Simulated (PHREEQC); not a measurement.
Part of a PHREEQC output (ion-association model, wateq4f.dat) (species under 1e-09 mol/kgw left out):

```
Initial solution 1.

-----------------------------Solution composition------------------------------

	Elements           Molality       Moles

	Cl                3.900e-03   3.900e-03
	S(6)              1.300e-02   1.300e-02
	Zn                1.300e-02   1.300e-02

----------------------------Description of solution----------------------------

                                       pH  =   2.610      Charge balance
                                       pe  =   4.000
                        Activity of water  =   1.000
                 Ionic strength (mol/kgw)  =   3.682e-02
                       Mass of water (kg)  =   1.000e+00
                 Total alkalinity (eq/kg)  =  -3.900e-03
                       Temperature (°C)  =  25.00
                  Electrical balance (eq)  =   3.478e-13
 Percent error, 100*(Cat-|An|)/(Cat+|An|)  =   0.00
                               Iterations  =   8
                                  Total H  = 1.110163e+02
                                  Total O  = 5.555822e+01

----------------------------Distribution of species----------------------------

                                               Log       Log       Log    mole V
   Species          Molality    Activity  Molality  Activity     Gamma  cm³/mol

   H+              2.833e-03   2.453e-03    -2.548    -2.610    -0.062      0.00
   H2O             5.551e+01   9.995e-01     1.744    -0.000     0.000     18.07
Cl            3.900e-03
   Cl-             3.853e-03   3.207e-03    -2.414    -2.494    -0.080     (0)
   ZnCl+           4.697e-05   3.923e-05    -4.328    -4.406    -0.078     (0)
   ZnCl2           1.307e-07   1.318e-07    -6.884    -6.880     0.004     (0)
S(6)          1.300e-02
   SO4-2           7.474e-03   3.753e-03    -2.126    -2.426    -0.299     (0)
   ZnSO4           3.965e-03   3.999e-03    -2.402    -2.398     0.004     (0)
   HSO4-           1.067e-03   8.953e-04    -2.972    -3.048    -0.076     (0)
   Zn(SO4)2-2      2.468e-04   1.220e-04    -3.608    -3.914    -0.306     (0)
Zn            1.300e-02
   Zn+2            8.741e-03   4.545e-03    -2.058    -2.342    -0.284     (0)
   ZnSO4           3.965e-03   3.999e-03    -2.402    -2.398     0.004     (0)
   Zn(SO4)2-2      2.468e-04   1.220e-04    -3.608    -3.914    -0.306     (0)
   ZnCl+           4.697e-05   3.923e-05    -4.328    -4.406    -0.078     (0)
   ZnCl2           1.307e-07   1.318e-07    -6.884    -6.880     0.004     (0)
   ZnOH+           2.421e-09   2.030e-09    -8.616    -8.692    -0.076     (0)

------------------------------Saturation indices-------------------------------

  Phase               SI** log IAP   log K(298 K,   1 atm)

  Bianchite        -3.00     -4.77   -1.76  ZnSO4:6H2O
  Goslarite        -2.81     -4.77   -1.96  ZnSO4:7H2O
  H2(g)           -13.22    -16.37   -3.15  H2
  H2O(g)           -1.51     -0.00    1.51  H2O
  O2(g)           -56.75    -59.64   -2.89  O2
  Zincite(c)       -8.26      2.88   11.14  ZnO
  Zincosite        -7.78     -4.77    3.01  ZnSO4
  Zn(OH)2-a        -9.57      2.88   12.45  Zn(OH)2
  Zn(OH)2-b        -8.87      2.88   11.75  Zn(OH)2
  Zn(OH)2-c        -9.32      2.88   12.20  Zn(OH)2
  Zn(OH)2-e        -8.62      2.88   11.50  Zn(OH)2
  Zn(OH)2-g        -8.83      2.88   11.71  Zn(OH)2
  Zn2(OH)2SO4      -9.39     -1.89    7.50  Zn2(OH)2SO4
  Zn2(OH)3Cl      -14.55      0.65   15.20  Zn2(OH)3Cl
  Zn3O(SO4)2      -25.68     -6.66   19.02  ZnO:2ZnSO4
  Zn4(OH)6SO4     -24.54      3.86   28.40  Zn4(OH)6SO4
  Zn5(OH)8Cl2     -34.32      4.18   38.50  Zn5(OH)8Cl2
  ZnCl2           -14.36     -7.33    7.03  ZnCl2
  ZnMetal         -36.10    -10.34   25.76  Zn
  ZnO(a)           -8.43      2.88   11.31  ZnO
  ZnSO4:H2O        -4.20     -4.77   -0.57  ZnSO4:H2O

**For a gas, SI = log10(fugacity). Fugacity = pressure * phi / 1 atm.
  For ideal gases, phi = 1.
```

**Question.** What share of the S does its main species hold, and what mean charge does dissolved S carry?

**Answer.** SO4-2 holds 57 % of the S; over all its species the charge per S is -1.27.

No solid was allowed to form. Species that the database lacks are ignored. Rows of some solids may be left out of the saturation table. The pe isn't typed and stays at its default of 4, so the indices of metals, sulfur and redox gases mean little.
